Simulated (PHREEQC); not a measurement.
Predominance of As at 40 °C: total As 0.005 mol/kgw, in an inert sodium salt; pH is set by adding NaOH or an inert acid, and the ionic strength runs from 0.025 to 0.50 mol/kgw over the map. No CO2 enters from the air. The second axis is pe, inside the stability field of water, with full redox equilibrium. Only these solids could form: Arsenolite, As_native.  Each point names the form that holds most of the As.

All values are PHREEQC results (ion-association model, wateq4f.dat), not measurements.

### Question
At pe = -9, how does the predominant form change with pH (grid from 10 to 13, step 1)?

### Answer
As_native (solid) at pH 10 to 11; AsO4-3 at pH 12 to 13.

### Question
At pe = 0, how does the predominant form change with pH (grid from 1 to 13, step 1)?

### Answer
As_native (solid) at pH 1 to 2; H3AsO3 (aq) at pH 3 to 6; HAsO4-2 at pH 7 to 11; AsO4-3 at pH 12 to 13.

Phases and species missing from the database can't appear, and slow reactions may keep a real system off this map. Away from 25 °C the constants follow the database's enthalpies or fits; those with neither stay at their 25 °C values.
